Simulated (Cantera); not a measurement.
What does this Cantera script print?

```python
import numpy as np
import cantera as ct

gas_names = """
    C CF CF2 CF3 CF4 CH CHF3 CH2 CH2F2 CH3 CH3F CH4 C2 C2F2 C2F4 C2H C2HF C2H2,acetylene C2H2,vinylidene
    C2H3,vinyl C2H4 C2H5 C2H6 C3 C3H3,propargyl C3H4,allene C3H4,propyne C3H4,cyclo- C3H5,allyl
    C3H6,propylene C3H6,cyclo- C3H7,n-propyl C3H7,i-propyl C3H8 C4 C4H2 C4H4,1,3-cyclo- C4H6,butadiene
    C4H6,2-butyne C4H6,cyclo- C4H8,1-butene C4H8,cis2-buten C4H8,tr2-butene C4H8,isobutene C4H8,cyclo-
    C4H9,n-butyl C4H9,i-butyl C4H9,s-butyl C4H9,t-butyl C4H10,isobutane C4H10,n-butane C5 C5H6,1,3cyclo-
    C5H8,cyclo- C5H10,1-pentene C5H10,cyclo- C5H11,pentyl C5H11,t-pentyl C5H12,n-pentane C5H12,i-pentane
    CH3C(CH3)2CH3 C6H2 C6H5,phenyl C6H6 C6H10,cyclo- C6H12,1-hexene C6H12,cyclo- C6H13,n-hexyl
    C7H7,benzyl C7H8 C7H14,1-heptene C7H15,n-heptyl C7H16,n-heptane C8H8,styrene C8H10,ethylbenz
    C8H16,1-octene C8H17,n-octyl C8H18,isooctane C8H18,n-octane C9H19,n-nonyl C10H8,naphthale
    C10H21,n-decyl C12H9,o-bipheny C12H10,bipheny F F2 H HF H2 H2F2 H3F3 H4F4 H5F5 H6F6 H7F7 Si SiC SiC2
    SiC4H12 SiF SiF2 SiF3 SiF4 SiH SiHF3 SiH2 SiH2F2 SiH3 SiH3F SiH4 Si2 Si2C Si3
""".split()
cond_names = """
    C(gr) C6H6(L) C7H8(L) C8H18(L),n-octa Si(cr) Si(L) SiC(b)
""".split()


def load(file, names, dense=False):
    # The tables refer to 1 bar. Condensed volumes are neglected.
    table = {s.name: s for s in ct.Species.list_from_file(file)}
    out = []
    for n in names:
        d = dict(table[n].input_data)
        d["thermo"] = dict(d["thermo"], **{"reference-pressure": 1e5})
        if dense:
            d["equation-of-state"] = {"model": "constant-volume", "density": "1e6 g/cm^3"}
        out.append(ct.Species.from_dict(d))
    return out


gas = ct.Solution(thermo="ideal-gas", species=load("nasa_gas.yaml", gas_names))
cond = {s.name: ct.Solution(thermo="fixed-stoichiometry", species=[s], name=s.name)
        for s in load("nasa_condensed.yaml", cond_names, dense=True)}
atoms = {
    'CH3F': {'C': 1, 'H': 3, 'F': 1},
    'Si': {'Si': 1},
    'H2': {'H': 2},
}
top_T = {'C(gr)': 4500, 'SiC(b)': 3050}  # K; cautious upper limits of use, not melting points


def equilibrate(T, P, feed):
    n = {}
    for name, mol in feed.items():
        for a, k in atoms[name].items():
            n[a] = n.get(a, 0.0) + k * mol
    gas.TPX = T, P, n
    mass = sum(n.values()) * gas.mean_molecular_weight
    gas.equilibrate("TP")
    valid = [c for c in cond.values() if c.min_temp <= T <= top_T.get(c.name, c.max_temp)]
    mix = ct.Mixture([(gas, mass / gas.mean_molecular_weight)] + [(c, 0.0) for c in valid])
    mix.T, mix.P = T, P
    mix.equilibrate("TP", solver="vcs", rtol=1e-11, max_steps=5000)
    return mix


results = []
P = 13332.2  # Pa
for T in [1098, 1298, 1498, 1698, 1898, 2098, 2298, 2498, 2698, 2898, 3098]:
    for m in [0.038, 0.063, 0.087, 0.11, 0.14, 0.16, 0.19, 0.21, 0.24, 0.26, 0.28]:
        feed = {'CH3F': 1, 'Si': m, 'H2': 0.25}  # mol
        mix = equilibrate(T, P, feed)
        results.append((T, P, feed, dict(zip(mix.species_names, mix.species_moles))))

for T, P, feed, n in results:
    print(f"{T:7g} {feed['Si']:10.4g}  " + (" + ".join(c for c in cond_names if n.get(c, 0) > 1e-12) or "gas only"))
```

Result:

```
   1098      0.038  C(gr)
   1098      0.063  C(gr)
   1098      0.087  C(gr)
   1098       0.11  C(gr)
   1098       0.14  C(gr)
   1098       0.16  C(gr)
   1098       0.19  C(gr)
   1098       0.21  C(gr)
   1098       0.24  C(gr)
   1098       0.26  C(gr) + SiC(b)
   1098       0.28  C(gr) + SiC(b)
   1298      0.038  C(gr)
   1298      0.063  C(gr)
   1298      0.087  C(gr)
   1298       0.11  C(gr)
   1298       0.14  C(gr)
   1298       0.16  C(gr)
   1298       0.19  C(gr)
   1298       0.21  C(gr)
   1298       0.24  C(gr)
   1298       0.26  C(gr) + SiC(b)
   1298       0.28  C(gr) + SiC(b)
   1498      0.038  C(gr)
   1498      0.063  C(gr)
   1498      0.087  C(gr)
   1498       0.11  C(gr)
   1498       0.14  C(gr)
   1498       0.16  C(gr)
   1498       0.19  C(gr)
   1498       0.21  C(gr)
   1498       0.24  C(gr)
   1498       0.26  C(gr) + SiC(b)
   1498       0.28  C(gr) + SiC(b)
   1698      0.038  C(gr)
   1698      0.063  C(gr)
   1698      0.087  C(gr)
   1698       0.11  C(gr)
   1698       0.14  C(gr)
   1698       0.16  C(gr)
   1698       0.19  C(gr)
   1698       0.21  C(gr)
   1698       0.24  C(gr)
   1698       0.26  C(gr) + SiC(b)
   1698       0.28  C(gr) + SiC(b)
   1898      0.038  C(gr)
   1898      0.063  C(gr)
   1898      0.087  C(gr)
   1898       0.11  C(gr)
   1898       0.14  C(gr)
   1898       0.16  C(gr)
   1898       0.19  C(gr)
   1898       0.21  C(gr)
   1898       0.24  C(gr)
   1898       0.26  C(gr)
   1898       0.28  C(gr) + SiC(b)
   2098      0.038  C(gr)
   2098      0.063  C(gr)
   2098      0.087  C(gr)
   2098       0.11  C(gr)
   2098       0.14  C(gr)
   2098       0.16  C(gr)
   2098       0.19  C(gr)
   2098       0.21  C(gr)
   2098       0.24  C(gr)
   2098       0.26  C(gr)
   2098       0.28  C(gr)
   2298      0.038  C(gr)
   2298      0.063  C(gr)
   2298      0.087  C(gr)
   2298       0.11  C(gr)
   2298       0.14  C(gr)
   2298       0.16  C(gr)
   2298       0.19  C(gr)
   2298       0.21  C(gr)
   2298       0.24  C(gr)
   2298       0.26  C(gr)
   2298       0.28  C(gr)
   2498      0.038  C(gr)
   2498      0.063  C(gr)
   2498      0.087  C(gr)
   2498       0.11  C(gr)
   2498       0.14  C(gr)
   2498       0.16  C(gr)
   2498       0.19  C(gr)
   2498       0.21  C(gr)
   2498       0.24  C(gr)
   2498       0.26  C(gr)
   2498       0.28  C(gr)
   2698      0.038  C(gr)
   2698      0.063  C(gr)
   2698      0.087  C(gr)
   2698       0.11  C(gr)
   2698       0.14  C(gr)
   2698       0.16  C(gr)
   2698       0.19  C(gr)
   2698       0.21  C(gr)
   2698       0.24  C(gr)
   2698       0.26  C(gr)
   2698       0.28  C(gr)
   2898      0.038  C(gr)
   2898      0.063  C(gr)
   2898      0.087  C(gr)
   2898       0.11  C(gr)
   2898       0.14  C(gr)
   2898       0.16  C(gr)
   2898       0.19  C(gr)
   2898       0.21  C(gr)
   2898       0.24  C(gr)
   2898       0.26  C(gr)
   2898       0.28  C(gr)
   3098      0.038  C(gr)
   3098      0.063  C(gr)
   3098      0.087  C(gr)
   3098       0.11  C(gr)
   3098       0.14  C(gr)
   3098       0.16  C(gr)
   3098       0.19  C(gr)
   3098       0.21  C(gr)
   3098       0.24  C(gr)
   3098       0.26  C(gr)
   3098       0.28  C(gr)
```

Equilibrium computed with Cantera from the NASA thermochemical tables; the gas is ideal and each condensed phase is pure. The tables' values for SiF2, SiF3 are old estimates.
